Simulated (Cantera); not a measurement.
A closed system holds: 1 mol SiHCl3, 0.013 mol C2H2, a varied amount of H2, equilibrated at 62.3 Torr.

Points: T (K) = 900, 1050, 1200, 1350, 1500, 1650, 1800, 1950, 2100; n(H2) (mol) = 100, 120, 150, 180, 210, 260, 310, 370, 450, 540, 650.

Cantera's Mixture.equilibrate('TP', solver="vcs", rtol=1e-11, max_steps=5000) on the NASA tables stopped like this:

```
ERROR: FAILURE its = 5001!

*******************************************************************************
CanteraError thrown by MultiPhase::equilibrate:
VCS solver failed. Return code: -1
*******************************************************************************
```

Question: What got this run through?

Answer: This is not unique; one that fits is The failure is numerical, not chemical. The same input converged with solver="gibbs", rtol=1e-10, max_steps=50000, and the result passed a check of the equilibrium conditions:
```
    900        100  Si(cr) + SiC(b)
    900        120  Si(cr) + SiC(b)
    900        150  Si(cr) + SiC(b)
    900        180  Si(cr) + SiC(b)
    900        210  Si(cr) + SiC(b)
    900        260  Si(cr) + SiC(b)
    900        310  Si(cr) + SiC(b)
    900        370  Si(cr) + SiC(b)
    900        450  Si(cr) + SiC(b)
    900        540  Si(cr) + SiC(b)
    900        650  Si(cr) + SiC(b)
   1050        100  Si(cr) + SiC(b)
   1050        120  Si(cr) + SiC(b)
   1050        150  Si(cr) + SiC(b)
   1050        180  Si(cr) + SiC(b)
   1050        210  Si(cr) + SiC(b)
   1050        260  Si(cr) + SiC(b)
   1050        310  Si(cr) + SiC(b)
   1050        370  Si(cr) + SiC(b)
   1050        450  Si(cr) + SiC(b)
   1050        540  Si(cr) + SiC(b)
   1050        650  Si(cr) + SiC(b)
   1200        100  Si(cr) + SiC(b)
   1200        120  Si(cr) + SiC(b)
   1200        150  Si(cr) + SiC(b)
   1200        180  Si(cr) + SiC(b)
   1200        210  Si(cr) + SiC(b)
   1200        260  Si(cr) + SiC(b)
   1200        310  Si(cr) + SiC(b)
   1200        370  Si(cr) + SiC(b)
   1200        450  Si(cr) + SiC(b)
   1200        540  Si(cr) + SiC(b)
   1200        650  Si(cr) + SiC(b)
   1350        100  Si(cr) + SiC(b)
   1350        120  Si(cr) + SiC(b)
   1350        150  Si(cr) + SiC(b)
   1350        180  Si(cr) + SiC(b)
   1350        210  Si(cr) + SiC(b)
   1350        260  Si(cr) + SiC(b)
   1350        310  Si(cr) + SiC(b)
   1350        370  Si(cr) + SiC(b)
   1350        450  Si(cr) + SiC(b)
   1350        540  Si(cr) + SiC(b)
   1350        650  Si(cr) + SiC(b)
   1500        100  Si(cr) + SiC(b)
   1500        120  Si(cr) + SiC(b)
   1500        150  Si(cr) + SiC(b)
   1500        180  Si(cr) + SiC(b)
   1500        210  Si(cr) + SiC(b)
   1500        260  Si(cr) + SiC(b)
   1500        310  Si(cr) + SiC(b)
   1500        370  Si(cr) + SiC(b)
   1500        450  Si(cr) + SiC(b)
   1500        540  Si(cr) + SiC(b)
   1500        650  Si(cr) + SiC(b)
   1650        100  Si(cr) + SiC(b)
   1650        120  Si(cr) + SiC(b)
   1650        150  Si(cr) + SiC(b)
   1650        180  Si(cr) + SiC(b)
   1650        210  Si(cr) + SiC(b)
   1650        260  Si(cr) + SiC(b)
   1650        310  Si(cr) + SiC(b)
   1650        370  Si(cr) + SiC(b)
   1650        450  Si(cr) + SiC(b)
   1650        540  Si(cr) + SiC(b)
   1650        650  Si(cr) + SiC(b)
   1800        100  Si(L) + SiC(b)
   1800        120  Si(L) + SiC(b)
   1800        150  Si(L) + SiC(b)
   1800        180  Si(L) + SiC(b)
   1800        210  Si(L) + SiC(b)
   1800        260  Si(L) + SiC(b)
   1800        310  Si(L) + SiC(b)
   1800        370  Si(L) + SiC(b)
   1800        450  Si(L) + SiC(b)
   1800        540  Si(L) + SiC(b)
   1800        650  Si(L) + SiC(b)
   1950        100  Si(L) + SiC(b)
   1950        120  Si(L) + SiC(b)
   1950        150  Si(L) + SiC(b)
   1950        180  Si(L) + SiC(b)
   1950        210  Si(L) + SiC(b)
   1950        260  Si(L) + SiC(b)
   1950        310  Si(L) + SiC(b)
   1950        370  Si(L) + SiC(b)
   1950        450  Si(L) + SiC(b)
   1950        540  Si(L) + SiC(b)
   1950        650  Si(L) + SiC(b)
   2100        100  Si(L) + SiC(b)
   2100        120  Si(L) + SiC(b)
   2100        150  Si(L) + SiC(b)
   2100        180  Si(L) + SiC(b)
   2100        210  Si(L) + SiC(b)
   2100        260  Si(L) + SiC(b)
   2100        310  Si(L)
   2100        370  Si(L)
   2100        450  gas only
   2100        540  gas only
   2100        650  gas only
```

The gas is ideal and each condensed phase is pure. Mutual solubility and eutectic melting of coexisting phases are not modelled. The tables' values for SiCl3 are old estimates.
